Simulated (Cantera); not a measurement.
Cantera with NASA thermochemical tables; ideal gases at 1 bar, condensed phases pure. Values are per mole of reaction as written; species without (g) are pure solids or liquids, kept so even where they would boil at 1 bar. VN, VO: taken at fixed stoichiometry.

VO + VN ⇌ 2 V + NO(g)

```tsv
T (K)	ΔH° (kJ)	ΔS° (J/K)	ΔG° (kJ)	log10 K
1448	?	?	?	?
1498	?	?	?	?
1548	717.8	166.4	460.2	-15.53
1598	716.7	165.7	451.9	-14.77
1648	715.6	165.0	443.7	-14.06
1698	714.5	164.4	435.4	-13.39
```

Question: Some entries are withheld; supply them.

Answer: 
- 1448, ΔH° (kJ): 720.1
- 1448, ΔS° (J/K): 167.9
- 1448, ΔG° (kJ): 477.0
- 1448, log10 K: -17.21
- 1498, ΔH° (kJ): 718.9
- 1498, ΔS° (J/K): 167.1
- 1498, ΔG° (kJ): 468.6
- 1498, log10 K: -16.34
